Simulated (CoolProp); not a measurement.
Saturated liquid density (kg/m³) of CF3OCH3 (HFE-143m): the reference equation beside estimates from Tc = 377.9 K, pc = 3.645 MPa, ω = 0.289.

The numbers come from the reference Helmholtz-energy equation of state, Akasaka 2012 in CoolProp.

```csv
T (K),reference,van der Waals,Peng-Robinson
279.1,1152,…,…
286,1131,…,1072
292.9,1109,615.5,1048
299.9,1086,…,…
306.8,1062,589.4,995.3
313.7,…,575.4,966.2
320.6,1011,560.6,934.9
327.5,982.3,544.9,900.9
334.4,951.8,528.0,863.9
341.3,918.4,509.6,823.2
348.3,…,489.1,…
```

Problem. Fill in the missing entries.

Solution. 
- 279.1, van der Waals: 639.3
- 279.1, Peng-Robinson: 1095
- 286, van der Waals: 627.7
- 299.9, van der Waals: 602.7
- 299.9, Peng-Robinson: 1022
- 313.7, reference: 1037
- 348.3, reference: 880.8
- 348.3, Peng-Robinson: 777.1

Absolute difference from the reference over all 11 rows, mean and median: van der Waals 44.5 and 44.5 %, Peng-Robinson 7.4 and 6.8 %.
